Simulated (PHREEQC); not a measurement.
**Brackish or sea water: speciation**

Synthetic water in mmol/kgw, 25 °C, pH 8.11:

```
constituent           mmol/kgw
--------------------  --------
Na                        90.3
K                        0.196
Ca                        17.7
Mg                        2.55
Cl                         122
S(6)                      5.84
Alkalinity (meq/kgw)     0.143
Sr                        1.59
```

Valence states are taken as typed.

Equilibrium calculation in PHREEQC: Pitzer model, pitzer.dat.

Question: Give the saturation index SI = log(IAP/K) of Epsomite (MgSO4:7H2O), Magnesite (MgCO3), before anything precipitates. Which could form?

Answer: Epsomite -4.16; Magnesite -1.43. All of them are undersaturated. (pH 8.11.)
